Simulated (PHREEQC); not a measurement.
PHREEQC input (ion-association model, phreeqc.dat):

```
SOLUTION 1
  temp 25
  units mmol/kgw
  pH 7 charge
END
USE solution 1
INCREMENTAL_REACTIONS true
KINETICS 1
  Pyrite
    -m0 0.026
    -parms 0.9 0.67 0.5 -0.11
  -steps 9000 5300 8300 13200 21000 33200 53000 83000 132000 210000 332000 530000 830000 1.32e+06 2.1e+06 3.32e+06
  -cvode true
EQUILIBRIUM_PHASES 1
  O2(g) -0.68 10
SELECTED_OUTPUT 1
  -reset false
  -pH true
  -pe true
  -ionic_strength true
  -water true
  -kinetic_reactants Pyrite
  -totals Fe S Fe(2) Fe(3) S(-2) S(6)
  -molalities H+ Fe+2 SO4-2 OH- O2 HSO4- S-2 HS- H2S FeOH+
    Fe(OH)3- FeSO4 FeHSO4+ Fe(HS)2 Fe(HS)3- Fe+3 FeOH+2 Fe(OH)2+ Fe(OH)3 Fe(OH)4-
    Fe(OH)2 Fe2(OH)2+4 Fe3(OH)4+5 FeSO4+ FeHSO4+2 Fe(SO4)2-
  -saturation_indices Pyrite Fe(OH)3(a)
PRINT
  -reset false
END
```

Selected output (columns that matter, 16 of 16 rows; time (s) added in front):

```
time (s)	pH	mu	Fe	S	m_H+	m_SO4-2	m_OH-	m_HSO4-	m_Fe+3	m_FeOH+2	si_Pyrite	si_Fe(OH)3(a)	k_Pyrite	dk_Pyrite
9000	5.5676	5.3645e-06	8.9245e-07	1.7849e-06	2.7138e-06	1.7844e-06	3.7499e-09	4.6576e-10	2.9596e-12	6.9659e-09	-239.22	0.2724	0.025999	-8.9245e-07
14300	5.3904	8.1316e-06	1.3525e-06	2.705e-06	4.0837e-06	2.704e-06	2.4951e-09	1.0594e-09	1.0309e-11	1.6085e-08	-238.14	0.2804	0.025999	-4.6006e-07
22600	5.2143	1.2286e-05	2.0421e-06	4.0841e-06	6.13e-06	4.0817e-06	1.6647e-09	2.3932e-09	3.5375e-11	3.6659e-08	-237.08	0.2847	0.025998	-6.8955e-07
35800	5.037	1.8626e-05	3.092e-06	6.184e-06	9.2292e-06	6.1785e-06	1.1078e-09	5.4337e-09	1.2181e-10	8.3532e-08	-236.01	0.2861	0.025997	-1.0499e-06
56800	4.8593	2.8309e-05	4.6904e-06	9.3808e-06	1.391e-05	9.3684e-06	7.3668e-10	1.2361e-08	4.1873e-10	1.8966e-07	-234.94	0.2849	0.025995	-1.5984e-06
90000	4.683	4.3022e-05	7.108e-06	1.4216e-05	2.0908e-05	1.4188e-05	4.9151e-10	2.7977e-08	1.4205e-09	4.2572e-07	-233.89	0.2808	0.025993	-2.4175e-06
143000	4.5069	6.5632e-05	1.08e-05	2.1599e-05	3.1417e-05	2.1535e-05	3.2826e-10	6.3361e-08	4.786e-09	9.4807e-07	-232.83	0.2733	0.025989	-3.6918e-06
226000	4.3347	9.9812e-05	1.6334e-05	3.2668e-05	4.6802e-05	3.2522e-05	2.2129e-10	1.4133e-07	1.5596e-08	2.0568e-06	-231.81	0.2615	0.025984	-5.5343e-06
358000	4.1643	0.00015237	2.4756e-05	4.9511e-05	6.9469e-05	4.9174e-05	1.4988e-10	3.1386e-07	4.9746e-08	4.3758e-06	-230.79	0.2439	0.025975	-8.4214e-06
568000	3.9966	0.00023337	3.7587e-05	7.5174e-05	0.00010253	7.438e-05	1.0221e-10	6.9161e-07	1.5384e-07	9.057e-06	-229.8	0.2188	0.025962	-1.2831e-05
900000	3.8336	0.00035724	5.702e-05	0.00011404	0.0001498	0.00011211	7.0516e-11	1.499e-06	4.5328e-07	1.7997e-05	-228.84	0.184	0.025943	-1.9433e-05
1.43e+06	3.675	0.00054725	8.6768e-05	0.00017354	0.00021687	0.0001686	4.9184e-11	3.2009e-06	1.2689e-06	3.4191e-05	-227.91	0.1369	0.025913	-2.9747e-05
2.26e+06	3.5249	0.00082849	0.0001315	0.000263	0.00030808	0.00025019	3.502e-11	6.5952e-06	3.2655e-06	6.0689e-05	-227.05	0.0758	0.025869	-4.473e-05
3.58e+06	3.3824	0.0012391	0.0001999	0.0003998	0.00043035	0.00036667	2.5406e-11	1.3147e-05	7.715e-06	0.0001003	-226.25	-0.0027	0.0258	-6.8402e-05
5.68e+06	3.2489	0.001816	0.00030468	0.00060936	0.00058938	0.00052758	1.8831e-11	2.5142e-05	1.6466e-05	0.00015241	-225.53	-0.1015	0.025695	-0.00010478
9e+06	3.1241	0.0025938	0.00046433	0.00092866	0.00079154	0.00074257	1.4252e-11	4.5999e-05	3.1526e-05	0.00021157	-224.88	-0.2233	0.025536	-0.00015965
```

Along this series the solution becomes supersaturated in solids that the run did not let form, among them Fe(OH)3(a).
